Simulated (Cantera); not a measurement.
Input: 1 mol c-C4F8, 0.18 mol H2, at 2575 K and 0.100 bar.

Equilibrium computed with Cantera from the NASA thermochemical tables; the gas is ideal and each condensed phase is pure. The feed counts by its element totals alone. The tables' values for C2F4 are old estimates; treat these amounts as uncertain. Gases not in the tables: C2F6 and larger saturated fluorocarbons. Kinetics and transport are ignored.

| species | before | after |
|---|---|---|
| F | 0.267 | 0.675 |
| CF | 0.0109 | 0.136 |
| C3 | 1.54e-5 | 0.0796 |
| CF2 | 0.489 | 0.0406 |
| CF4 | 0.125 | 2.39e-6 |
| C2 | 1.44e-6 | 0.0103 |
| C | 4.53e-6 | 0.0123 |
| CF3 | 0.0219 | 7.38e-5 |
| HF | 0.0858 | 0.0404 |
| C4 | 1.28e-8 | 0.000629 |
| C5 | 6.30e-8 | 0.00303 |
| C2H | 1.20e-8 | 5.38e-5 |
| C2F4 | 3.05e-5 | 1.11e-8 |
| H | 9.72e-6 | 0.00154 |
| C2F2 | 6.73e-5 | 5.25e-5 |
| C(graphite), mol | 1.29 | 0 |
Gas species are given as mole fractions.

Problem. Which change was made?
A. H2 from 0.18 to 1.4 mol
B. H2 from 0.18 to 1.3 mol
C. temperature from 2575 K to 2823 K
D. temperature from 2575 K to 3400 K

Solution. D, temperature from 2575 K to 3400 K
